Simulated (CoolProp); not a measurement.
The fluid at 493.48 K and 2.81 MPa is throttled through a valve to 0.72 MPa with no heat exchange. The same conditions are run with several fluids, on thermodynamics alone (safety and materials aside).

The numbers come from the reference Helmholtz-energy equation of state of each fluid (R114: Platzer 1990; R141b: Lemmon 2006; neopentane: Lemmon 2006; R1336mzz(Z): McLinden 2020; diethyl ether: Thol 2014) in CoolProp. The equations of Platzer and Polt are older, rougher fits.

Task: Rank R114, R141b, neopentane, R1336mzz(Z), diethyl ether by temperature change (K), highest first.

Result: neopentane (-13.4), R114 (-14.5), R1336mzz(Z) (-18.8), diethyl ether (-19.0), R141b (-22.7)

| fluid | final density (kg/m³) |
|---|---|
| R114 | 32.5 |
| R141b | 22.9 |
| neopentane | 13.8 |
| R1336mzz(Z) | 32.3 |
| diethyl ether | 14.5 |
